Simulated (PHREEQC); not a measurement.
Predominance of Fe at 25 °C: total Fe 5e-06 mol/kgw, Cl 0.00069, in an inert sodium salt; pH is set by adding NaOH or an inert acid, and the ionic strength runs from 0.10 to 0.25 mol/kgw over the map. No CO2 enters from the air. The second axis is pe, inside the stability field of water, with full redox equilibrium. Solids allowed: Hematite, Magnetite. Others were left out.  Each point names the form that holds most of the Fe.

Equilibrium calculation in PHREEQC: ion-association model, wateq4f.dat.

Question: Which form predominates at each of these points? (1) pH 4, pe -1 (Eh -0.06 V); (2) pH 12, pe 6.5 (Eh 0.38 V); (3) pH 13, pe -11.5 (Eh -0.68 V); (4) pH 6, pe 9.5 (Eh 0.56 V); (5) pH 5, pe -1 (Eh -0.06 V); (6) pH 10, pe -8.5 (Eh -0.50 V).

Answer: (1) Fe+2; (2) Hematite (solid); (3) Magnetite (solid); (4) Hematite (solid); (5) Fe+2; (6) Magnetite (solid).

Phases and species missing from the database can't appear, and slow reactions may keep a real system off this map.  Solid Fe(OH)2 and iron metal are not in the database. Bromine and chlorine redox is not in the database.
